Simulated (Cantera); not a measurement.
# Equilibrium for carbon deposition, reforming and gasification: C2H4 + O2 + N2

Input: 1 mol C2H4, 0.17 mol O2, a varied amount of N2, held at 623.15 K and 5330 Torr.

These are equilibrium values from Cantera (NASA tables, ideal gas, pure condensed phases), not measurements of a reactor. Candidate condensed phases: C, C6H6, C7H8, C8H18, H2O; 136 gas species. The numbers say what is thermodynamically allowed, not how fast it happens.

From 0.54 mol N2 to 9 mol N2 the condensed part is C(graphite). The main C-bearing gas is CH4 throughout. The share of C in condensed phases is highest at 9 mol N2 (60.6 %) and lowest at 0.54 mol N2 (58.4 %).

```csv
n(N2) (mol),x N2,x CH4,x H2O,x H2,x CO2,x NH3,x CO,x C2H6,n C(graphite)
0.54,0.310,0.468,0.176,0.0360,0.00954,0.000766,9.21e-5,5.98e-6,1.17
0.74,0.381,0.418,0.158,0.0341,0.00856,0.000780,8.73e-5,5.05e-6,1.17
1,0.453,0.367,0.139,0.0319,0.00756,0.000773,8.20e-5,4.16e-6,1.17
1.4,0.536,0.310,0.117,0.0293,0.00641,0.000739,7.55e-5,3.22e-6,1.18
1.9,0.610,0.258,0.0984,0.0268,0.00539,0.000689,6.93e-5,2.45e-6,1.18
2.6,0.681,0.209,0.0802,0.0241,0.00442,0.000622,6.27e-5,1.79e-6,1.18
3.5,0.741,0.168,0.0648,0.0216,0.00359,0.000550,5.65e-5,1.29e-6,1.19
4.8,0.796,0.131,0.0507,0.0190,0.00283,0.000472,5.02e-5,8.83e-7,1.19
6.6,0.842,0.0995,0.0390,0.0166,0.00219,0.000396,4.42e-5,5.87e-7,1.20
9,0.878,0.0753,0.0298,0.0145,0.00169,0.000328,3.88e-5,3.86e-7,1.21
```
x: gas mole fraction; n: condensed amount in mol.
